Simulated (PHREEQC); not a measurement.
Consider water at 25 °C with 0.13 mol NaH2PO4, 0.0024 mol Na2CO3 and 0.0057 mol NaCl per kg of water. Closed to the air; pH follows from the charge balance.

Computed with PHREEQC (ion-association model, phreeqc.dat).

Each row changes one thing in this solution. This is a speciation only: nothing precipitates in the calculation.

```
case                            pH  ionic strength (mol/kgw)  HPO4-2 (mol/kgw)  NaHPO4- (mol/kgw)  H3PO4 (mol/kgw)  PO4-3 (mol/kgw)  SI of Halite (NaCl)
----------------------------  ----  ------------------------  ----------------  -----------------  ---------------  ---------------  -------------------
as made                       5.37                     0.144           0.00418           0.000380          5.86e-5          2.13e-9                -4.92
temperature from 25 to 60 °C  5.28                     0.144           0.00426           0.000360         0.000103          3.66e-9                -4.96
temperature from 25 to 5 °C   5.43                     0.144           0.00420           0.000394          3.94e-5          1.55e-9                -4.89
Na2CO3 left out               4.45                     0.136          0.000506            4.54e-5         0.000507         2.99e-11                -4.92
temperature from 25 to 65 °C  5.27                     0.144           0.00428           0.000358         0.000110          3.94e-9                -4.96
temperature from 25 to 90 °C  5.21                     0.145           0.00440           0.000344         0.000152          5.67e-9                -4.99
```

Away from 25 °C the constants follow the database's enthalpies or fits; those with neither stay at their 25 °C values.
